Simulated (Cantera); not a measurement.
A perfectly stirred reactor is fed with CH3OH : O2 : N2 : H2O = 1 : 1.25 : 4.7 : 0.14 (molar parts), equivalence ratio 1.2, at 5.60 bar; it is adiabatic with a 625 K inlet, and is followed from long to short residence time, starting on the burning branch (τ in s: 0.37, 0.11, 0.035, 0.011, 0.0034, 0.001, 0.00032, 9.9e-05, 3e-05, 9.4e-06).

Computed with Cantera and GRI-Mech 3.0 (53 species, 325 reactions). GRI-Mech 3.0 was tuned for natural gas; its chemistry of methanol as a main component is partial and can be far from experiment.

Q: What does this change do: pressure from 5.60 bar to 19.0 bar?

A: 
```json
[
 {"quantity": "blow-out, bracketed by the residence times tried", "before": "burning at 9.40 µs, the shortest tried", "after": "burning at 9.40 µs, the shortest tried"},
 {"quantity": "x(CH3OH) at τ = 0.370 s", "before": "7.83e-8", "after": "3.94e-8"},
 {"quantity": "x(O2) at τ = 0.370 s", "before": "0.000184", "after": "6.08e-5"},
 {"quantity": "x(H2O) at τ = 0.370 s", "before": "0.249", "after": "0.250"},
 {"quantity": "x(CH2O) at τ = 0.370 s", "before": "9.41e-8", "after": "5.46e-8"},
 {"quantity": "x(H2O2) at τ = 0.370 s", "before": "4.03e-8", "after": "4.31e-8"},
 {"quantity": "x(CH3OH) at τ = 1.00 ms", "before": "1.10e-5", "after": "7.66e-6"},
 {"quantity": "x(O2) at τ = 1.00 ms", "before": "0.00209", "after": "0.000673"},
 {"quantity": "x(H2O) at τ = 1.00 ms", "before": "0.244", "after": "0.249"},
 {"quantity": "x(CH2O) at τ = 1.00 ms", "before": "1.13e-5", "after": "8.19e-6"},
 {"quantity": "x(H2O2) at τ = 1.00 ms", "before": "2.78e-7", "after": "2.36e-7"}
]
```
The pressure lies above the range GRI-Mech 3.0 was tuned for (to about 10 atm).
